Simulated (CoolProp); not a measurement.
A single-stage vapour-compression cycle with the fluid: evaporating at 208.15 K (dew point), condensing at 258.15 K (bubble point), superheat 5 K, subcooling 8 K, compressor efficiency 0.65, no pressure losses. The same conditions are run with several fluids, on thermodynamics alone (safety and materials aside).

Computed with CoolProp (reference Helmholtz-energy equation of state of each fluid (R1234yf: Lemmon 2022; nitrous oxide: Lemmon 2006; dimethyl ether: Wu 2011; fluoroethane (R161): Wu 2012; C2F6 (R116): Lemmon 2006; R152A: Outcalt 1996)).

| fluid | cooling COP | pressure ratio | discharge temperature (K) | refrigerating effect (kJ/kg) | volumetric capacity (kJ/m³) |
|---|---|---|---|---|---|
| R1234yf | 2.33 | 11.9 | 297.4 | 152 | 153 |
| nitrous oxide | 2.12 | 6.04 | 369.0 | 273 | 2480 |
| dimethyl ether | 2.35 | 12.9 | 345.2 | 422 | 131 |
| fluoroethane (R161) | 2.32 | 10.9 | 351.6 | 376 | 244 |
| C2F6 (R116) | 2.03 | 6.24 | 276.0 | 70.1 | 1140 |
| R152A | 2.33 | 13.7 | 346.9 | 301 | 122 |
